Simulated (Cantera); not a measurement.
A freely propagating, adiabatic, planar premixed flame of 4.77 % C2H4, 19.9 % O2, 75.3 % N2, equivalence ratio 0.72, unburnt at 700 K and 4.20 bar; mixture-averaged transport, grid criteria slope 0.08 and curve 0.16, no radiation.

Computed with Cantera and GRI-Mech 3.0 (53 species, 325 reactions). GRI-Mech 3.0 was tuned for natural gas; its chemistry of ethylene as a main component is partial and can be far from experiment. Burning velocities carry a grid error of a few per cent, more on coarse grids.

Predict: laminar burning velocity; thermal thickness; peak x(H); peak x(CO); peak x(O).


- laminar burning velocity: 189 cm/s
- thermal thickness: 0.0762 mm
- peak x(H): 0.00345
- peak x(CO): 0.0566
- peak x(O): 0.00604
